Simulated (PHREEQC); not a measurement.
PHREEQC input (ion-association model, wateq4f.dat):

```
SOLUTION 1
  temp 25
  units mol/kgw
  pH 7 charge
  Se(4) 0.063
  Na 0.2244
  C(4) 0.0094
  Cl 0.089
END
```

Output (species under 1e-12 mol/kgw left out):

```
Initial solution 1.

-----------------------------Solution composition------------------------------

	Elements           Molality       Moles

	C(4)              9.400e-03   9.400e-03
	Cl                8.900e-02   8.900e-02
	Na                2.244e-01   2.244e-01
	Se(4)             6.300e-02   6.300e-02

----------------------------Description of solution----------------------------

                                       pH  =   9.346      Charge balance
                                       pe  =   4.000
                        Activity of water  =   0.993
                 Ionic strength (mol/kgw)  =   2.834e-01
                       Mass of water (kg)  =   1.000e+00
                 Total alkalinity (eq/kg)  =   9.400e-03
                       Total CO2 (mol/kg)  =   9.400e-03
                       Temperature (°C)  =  25.00
                  Electrical balance (eq)  =  -4.973e-13
 Percent error, 100*(Cat-|An|)/(Cat+|An|)  =  -0.00
                               Iterations  =   7
                                  Total H  = 1.110219e+02
                                  Total O  = 5.572345e+01

----------------------------Distribution of species----------------------------

                                               Log       Log       Log    mole V
   Species          Molality    Activity  Molality  Activity     Gamma  cm³/mol

   OH-             3.253e-05   2.207e-05    -4.488    -4.656    -0.168     (0)
   H+              5.745e-10   4.506e-10    -9.241    -9.346    -0.105      0.00
   H2O             5.551e+01   9.935e-01     1.744    -0.003     0.000     18.07
C(4)          9.400e-03
   HCO3-           5.702e-03   4.134e-03    -2.244    -2.384    -0.140     (0)
   NaCO3-          1.785e-03   1.294e-03    -2.748    -2.888    -0.140     (0)
   CO3-2           1.557e-03   4.302e-04    -2.808    -3.366    -0.559     (0)
   NaHCO3          3.519e-04   3.756e-04    -3.454    -3.425     0.028     (0)
   CO2             3.949e-06   4.216e-06    -5.403    -5.375     0.028     (0)
Cl            8.900e-02
   Cl-             8.900e-02   6.098e-02    -1.051    -1.215    -0.164     (0)
Na            2.244e-01
   Na+             2.223e-01   1.616e-01    -0.653    -0.792    -0.139     (0)
   NaCO3-          1.785e-03   1.294e-03    -2.748    -2.888    -0.140     (0)
   NaHCO3          3.519e-04   3.756e-04    -3.454    -3.425     0.028     (0)
Se(4)         6.300e-02
   SeO3-2          5.963e-02   1.738e-02    -1.225    -1.760    -0.535     (0)
   HSeO3-          3.371e-03   2.477e-03    -2.472    -2.606    -0.134     (0)
   H2SeO3          5.880e-10   6.277e-10    -9.231    -9.202     0.028     (0)

------------------------------Saturation indices-------------------------------

  Phase               SI** log IAP   log K(298 K,   1 atm)

  CO2(g)           -3.91     -5.38   -1.47  CO2
  H2(g)           -26.69    -29.84   -3.15  H2
  H2O(g)           -1.51     -0.00    1.51  H2O
  Halite           -3.59     -2.01    1.58  NaCl
  Nahcolite        -2.63     -3.18   -0.55  NaHCO3
  Natron           -3.67     -4.98   -1.31  Na2CO3:10H2O
  O2(g)           -29.81    -32.70   -2.89  O2
  SeO2            -12.07    -20.45   -8.38  SeO2
  Thermonatrite    -5.08     -4.95    0.12  Na2CO3:H2O
  Trona            -7.34     -8.13   -0.80  NaHCO3:Na2CO3:2H2O

**For a gas, SI = log10(fugacity). Fugacity = pressure * phi / 1 atm.
  For ideal gases, phi = 1.
```

Precipitation was switched off in this run. Species that the database lacks are ignored. Rows of some solids may be left out of the saturation table. The pe isn't typed and stays at its default of 4, so the indices of metals, sulfur and redox gases mean little.
